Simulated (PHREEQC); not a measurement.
PHREEQC input (ion-association model, phreeqc.dat):

```
SOLUTION 1
  temp 20
  units mol/kgw
  pH 7 charge
  P 0.017
  Na 0.051
  Br 0.0022
  Ca 0.0011
END
```

Output (species under 1e-12 mol/kgw left out):

```
Initial solution 1.

-----------------------------Solution composition------------------------------

	Elements           Molality       Moles

	Br                2.200e-03   2.200e-03
	Ca                1.100e-03   1.100e-03
	Na                5.100e-02   5.100e-02
	P                 1.700e-02   1.700e-02

----------------------------Description of solution----------------------------

                                       pH  =  11.919      Charge balance
                                       pe  =   4.000
    Specific Conductance (µS/cm,  20°C)  = 4528
                        Density (g/cm³)  =   1.00150
                               Volume (L)  =   1.00164
                        Activity of water  =   0.999
                 Ionic strength (mol/kgw)  =   8.352e-02
                       Mass of water (kg)  =   1.000e+00
                 Total alkalinity (eq/kg)  =   3.400e-02
                       Temperature (°C)  =  20.00
                  Electrical balance (eq)  =  -1.953e-13
 Percent error, 100*(Cat-|An|)/(Cat+|An|)  =  -0.00
                               Iterations  =  11
                                  Total H  = 1.110271e+02
                                  Total O  = 5.558153e+01

----------------------------Distribution of species----------------------------

                                               Log       Log       Log    mole V
   Species          Molality    Activity  Molality  Activity     Gamma  cm³/mol

   OH-             7.313e-03   5.680e-03    -2.136    -2.246    -0.110     -4.01
   H+              1.444e-12   1.204e-12   -11.841   -11.919    -0.079      0.00
   H2O             5.551e+01   9.987e-01     1.744    -0.001     0.000     18.05
Br            2.200e-03
   Br-             2.200e-03   1.693e-03    -2.658    -2.771    -0.114     24.53
Ca            1.100e-03
   CaPO4-          1.099e-03   8.793e-04    -2.959    -3.056    -0.097     (0)
   Ca+2            8.454e-07   3.500e-07    -6.073    -6.456    -0.383    -17.58
   CaHPO4          4.830e-07   4.924e-07    -6.316    -6.308     0.008     (0)
   CaOH+           6.077e-08   4.819e-08    -7.216    -7.317    -0.101     (0)
Na            5.100e-02
   Na+             5.072e-02   4.042e-02    -1.295    -1.393    -0.099     -1.40
   NaHPO4-         2.778e-04   2.224e-04    -3.556    -3.653    -0.097     39.23
P             1.700e-02
   PO4-3           8.588e-03   9.546e-04    -2.066    -3.020    -0.954    -20.80
   HPO4-2          7.035e-03   2.821e-03    -2.153    -2.550    -0.397      7.78
   CaPO4-          1.099e-03   8.793e-04    -2.959    -3.056    -0.097     (0)
   NaHPO4-         2.778e-04   2.224e-04    -3.556    -3.653    -0.097     39.23
   CaHPO4          4.830e-07   4.924e-07    -6.316    -6.308     0.008     (0)
   H2PO4-          7.032e-08   5.628e-08    -7.153    -7.250    -0.097     33.64

------------------------------Saturation indices-------------------------------

  Phase               SI** log IAP   log K(293 K,   1 atm)

  H2(g)           -31.88    -34.97   -3.09  H2
  H2O(g)           -1.63     -0.00    1.63  H2O
  Hydroxyapatite   10.72      7.75   -2.97  Ca5(PO4)3OH
  O2(g)           -21.23    -24.09   -2.85  O2

**For a gas, SI = log10(fugacity). Fugacity = pressure * phi / 1 atm.
  For ideal gases, phi = 1.
```

This is a speciation only: nothing precipitates in the calculation. Examples of supersaturated solids here: Hydroxyapatite. Others may be too. Species that the database lacks are ignored. Rows of some solids may be left out of the saturation table. The pe isn't typed and stays at its default of 4, so the indices of metals, sulfur and redox gases mean little.
